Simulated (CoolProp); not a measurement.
A single-stage vapour-compression cycle with the fluid: evaporating at 312.15 K (dew point), condensing at 371.15 K (bubble point), superheat 2 K, subcooling 5 K, compressor efficiency 0.7, no pressure losses. The same conditions are run with several fluids, on thermodynamics alone (safety and materials aside).

Computed with CoolProp (reference Helmholtz-energy equation of state of each fluid (R21: Platzer 1990; methanol: de Reuck 1993; isobutane: Bücker 2006; isopentane: Lemmon 2006; R114: Platzer 1990; n-perfluorohexane: Gao 2022)). The equations of Platzer and Polt are older, rougher fits.

Problem. Rank R21, methanol, isobutane, isopentane, R114, n-perfluorohexane by cooling COP, highest first.

Solution. methanol (3.21), R21 (3.03), isopentane (2.72), R114 (2.46), isobutane (2.40), n-perfluorohexane (1.86)

```
fluid              pressure ratio  discharge temperature (K)  refrigerating effect (kJ/kg)  volumetric capacity (kJ/m³)
-----------------  --------------  -------------------------  ----------------------------  ---------------------------
R21                          4.45                      409.9                           163                         1980
methanol                     9.80                      497.6                          1000                          428
isobutane                    3.70                      372.8                           167                         2200
isopentane                   4.71                      371.2                           202                          868
R114                         4.15                      371.2                          65.8                         1560
n-perfluorohexane            6.43                      371.1                          31.0                          218
```

The compression ends wet for: isopentane; R114; n-perfluorohexane.
